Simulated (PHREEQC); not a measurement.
Synthetic water in mg/L, 25 °C, pH 7.32, pe 10.3: Na 1.47; K 518; Ca 187; Mg 27.9; Cl 366; S(6) as SO4 295; Alkalinity as HCO3 546; B 4.71; O(0) (dissolved oxygen) 0.48; Ba 2.75; Br 42.5; Pb 90.8; Li 1.83.

Valence states are taken as typed.

Model: ion-association model, phreeqc.dat, run in PHREEQC.

No solid was allowed to form.

Question: Order these Pb species by the share of Pb that they hold, largest first: PbSO4, PbHCO3+, Pb+2, PbCO3, Pb(CO3)2-2.

Answer: PbCO3 (89 %), PbHCO3+ (5.0 %), Pb(CO3)2-2 (2.8 %), Pb+2 (1.5 %), PbSO4 (0.55 %)

Question: Order these Ba species by the share of Ba that they hold, largest first: BaCO3, BaSO4, BaHCO3+, Ba+2.

Answer: Ba+2 (74 %), BaSO4 (23 %), BaHCO3+ (2.9 %), BaCO3 (0.13 %)

The pH is 7.32 and the ionic strength 0.0309 mol/kgw. The solution is supersaturated, for example in Cerussite, Barite, so a real one may precipitate; this is no full list.
